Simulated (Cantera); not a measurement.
A perfectly stirred reactor is fed with C₂H₄ : O₂ : N₂ = 1 : 3.49 : 13.1 (molar parts), at 5.00 bar; it is adiabatic with a 625 K inlet, and is followed from long to short residence time, starting on the burning branch (τ in s: 0.49, 0.18, 0.065, 0.024, 0.0087, 0.0032, 0.0012, 0.00042, 0.00015, 5.6e-05, 2e-05).

Computed with Cantera and GRI-Mech 3.0 (53 species, 325 reactions). GRI-Mech 3.0 was tuned for natural gas; its chemistry of ethylene as a main component is partial and can be far from experiment.

Problem. What does this change do: pressure from 5.00 bar to 0.530 bar?

Solution. 
```
quantity                                                                          before                               after
------------------------------------------------  --------------------------------------  ----------------------------------
blow-out, bracketed by the residence times tried  burning at 20.0 µs, the shortest tried  burning at 56.0 µs, out at 20.0 µs
x(C₂H₄) at τ = 0.490 s                                                           3.82e-8                             2.09e-7
x(O₂) at τ = 0.490 s                                                              0.0272                              0.0308
x(OH) at τ = 0.490 s                                                             0.00529                             0.00747
x(CH₂CO) at τ = 0.490 s                                                          8.02e-9                             6.29e-8
x(CH₃) at τ = 0.490 s                                                            5.88e-9                             3.40e-8
x(C₂H₄) at τ = 3.20 ms                                                           4.96e-6                             1.54e-5
x(O₂) at τ = 3.20 ms                                                              0.0306                              0.0408
x(OH) at τ = 3.20 ms                                                             0.00604                              0.0110
x(CH₂CO) at τ = 3.20 ms                                                          1.26e-6                             8.44e-6
x(CH₃) at τ = 3.20 ms                                                            7.79e-7                             2.63e-6
```
